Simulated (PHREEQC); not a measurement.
PHREEQC input (ion-association model, wateq4f.dat):

```
SOLUTION_MASTER_SPECIES
  An  An-  0  An  62.0  # stands for a non-complexing anion
SOLUTION_SPECIES
  An- = An-
    -log_k 0
    -gamma 3.0 0
PHASES
  Fix_H+
    H+ = H+
    -log_k 0
SOLUTION 1
  temp 25
  units mmol/kgw
  pH 7 charge
  Cl 0.00042
  Ca 0.00021
  As(5) 0.013
  Na 5.026
  An 5
END
SELECTED_OUTPUT 1
  -reset false
  -pH true
  -pe true
  -ionic_strength true
  -water true
  -totals As Ca Cl Na As(3) As(5)
  -molalities Hfo_wOH Hfo_wOH2+ Hfo_wO- Hfo_sOH Hfo_sOH2+ Hfo_sO- Hfo_sOHCa+2 Hfo_wOCa+ Hfo_wH2AsO4 Hfo_wHAsO4-
    Hfo_wOHAsO4-3
  -saturation_indices Portlandite Ca3(AsO4)2:4w Halite
USER_PUNCH 1
  -headings sigma psi
  10 PUNCH EDL("sigma", "Hfo"), EDL("psi", "Hfo")
PRINT
  -reset false
USE solution 1
SURFACE 1
  Hfo_wOH 8.08989e-05 600 0.036
  Hfo_sOH 2.02247e-06
EQUILIBRIUM_PHASES 1
  Fix_H+ -3 HAn 10
    -force_equality true
  O2(g) -0.68 10
END
# ... the last block is repeated for the other 16 points of pH, with NaOH or the acid as the point needs
```

Selected output (columns that matter, 16 of 17 rows; pH added in front):

```
pH	mu	As	Ca	Na	m_Hfo_wOH	m_Hfo_wOH2+	m_Hfo_wO-	m_Hfo_sOH	m_Hfo_sOH2+	si_Portlandite	si_Ca3(AsO4)2:4w	si_Halite	sigma	psi
3	0.00613	1.6803e-10	2.1e-07	0.005026	7.804e-06	6.0072e-05	2.3225e-08	2.3245e-07	1.7893e-06	-23.619	-46.938	-10.33	0.23106	0.20135
3.38	0.0054963	1.2107e-10	2.1e-07	0.005026	1.3535e-05	5.4287e-05	7.7304e-08	4.0315e-07	1.617e-06	-22.852	-45.597	-10.326	0.19568	0.19561
3.75	0.0052351	1.1705e-10	2.1e-07	0.005026	1.9471e-05	4.8248e-05	1.8e-07	5.7996e-07	1.4371e-06	-22.109	-44.101	-10.325	0.15865	0.1861
4.12	0.0051217	1.3973e-10	2.1e-07	0.005026	2.4751e-05	4.282e-05	3.2775e-07	7.3725e-07	1.2755e-06	-21.368	-42.447	-10.324	0.12261	0.17344
4.5	0.0050706	1.9713e-10	2.1e-07	0.005026	2.9047e-05	3.8348e-05	5.0401e-07	8.6519e-07	1.1423e-06	-20.607	-40.62	-10.324	0.090077	0.15791
4.88	0.0050479	3.1605e-10	2.1e-07	0.005026	3.2228e-05	3.4991e-05	6.8001e-07	9.5996e-07	1.0423e-06	-19.847	-38.69	-10.324	0.063855	0.14045
5.25	0.0050376	5.54e-10	2.1e-07	0.005026	3.4454e-05	3.2611e-05	8.3391e-07	1.0263e-06	9.7137e-07	-19.107	-36.728	-10.324	0.044425	0.12209
5.62	0.0050326	1.0608e-09	2.0999e-07	0.005026	3.603e-05	3.0908e-05	9.6215e-07	1.0732e-06	9.2063e-07	-18.367	-34.701	-10.324	0.030164	0.10273
6.38	0.0050285	5.346e-09	2.0985e-07	0.005026	3.7946e-05	2.8813e-05	1.1448e-06	1.1301e-06	8.5812e-07	-16.847	-30.39	-10.324	0.012338	0.060905
6.75	0.0050276	1.4142e-08	2.0925e-07	0.005026	3.8507e-05	2.8201e-05	1.2045e-06	1.1463e-06	8.3953e-07	-16.108	-28.25	-10.324	0.0071387	0.039947
7.12	0.0050271	4.4311e-08	2.0612e-07	0.005026	3.8981e-05	2.7706e-05	1.2564e-06	1.1581e-06	8.2318e-07	-15.375	-26.115	-10.324	0.0031166	0.018828
7.5	0.0050267	1.6863e-07	1.9062e-07	0.005026	3.9575e-05	2.7171e-05	1.3205e-06	1.1648e-06	7.9972e-07	-14.649	-24.021	-10.324	-0.00044732	-0.0027619
7.88	0.0050266	6.6447e-07	1.3878e-07	0.005026	4.0843e-05	2.6264e-05	1.455e-06	1.163e-06	7.479e-07	-14.027	-22.336	-10.324	-0.0039487	-0.023559
8.25	0.0050273	2.0335e-06	6.6707e-08	0.005026	4.3765e-05	2.4364e-05	1.8009e-06	1.1778e-06	6.5569e-07	-13.605	-21.512	-10.324	-0.0075259	-0.041742
8.62	0.005029	4.2651e-06	2.4422e-08	0.005026	4.8531e-05	2.1067e-05	2.5612e-06	1.2387e-06	5.3768e-07	-13.301	-21.407	-10.324	-0.011307	-0.057238
9	0.005033	6.6913e-06	8.2532e-09	0.005028	5.3812e-05	1.6829e-05	3.9418e-06	1.3191e-06	4.1252e-07	-13.012	-21.658	-10.323	-0.015627	-0.071294
```

Complexes and solids missing from the database can't appear. The database has no arsenate complexes of Ca. The oxide is taken as insoluble; below pH 4 it would dissolve.
